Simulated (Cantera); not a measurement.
## AlN + H2O + H2 (nitride etching)

Charge: 1 mol AlN, 0.21 mol H2O, 2 mol H2.

Cantera equilibrium calculation (NASA polynomials, part measured and part estimated; ideal gas, pure solids and liquids). Candidate condensed phases: Al, AlN, Al2O3, H2O; 35 gas species. Mutual solubility and eutectic melting of coexisting phases are not modelled. Condensed phases not in the tables: aluminium oxynitride. Gases not in the tables: Al(OH)3. Rates play no part.

Map the stable condensed phases over T = 873, 1023, 1173, 1323, 1473, 1623, 1773, 1923, 2073 K and P in Pa = 1, 4.2, 18, 75, 320, 1300, 5600, 24000, 100000.


```
T in K \ P in Pa
              1    4.2     18     75    320   1300   5600  24000 100000
   2073       A      A      B      B      B      C      D      D      D
   1923       A      A      B      B      C      D      D      D      D
   1773       A      A      B      D      D      D      D      D      D
   1623       A      D      D      D      D      D      D      D      D
   1473       D      D      D      D      D      D      D      D      D
   1323       D      D      D      D      D      D      D      D      D
   1173       D      D      D      D      D      D      D      D      D
   1023       D      D      D      D      D      D      D      D      D
    873       D      D      D      D      D      D      D      D      D
```
A: Al2O3; B: gas only; C: AlN; D: AlN + Al2O3.
